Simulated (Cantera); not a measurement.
Source: NASA polynomial tables (part measured, part estimated), evaluated in Cantera. Values are per mole of reaction as written; species without (g) are pure solids or liquids, kept so even where they would boil at 1 bar.

Between 300 and 773 K, where is each reaction favourable under standard conditions?
- HgO = Hg + O(g)


- HgO = Hg + O(g): ΔG° is 290 kJ at 300 K and 211 kJ at 773 K; it stays positive (K < 1). ΔH° is 338 kJ and ΔS° 165 J/K at 773 K.
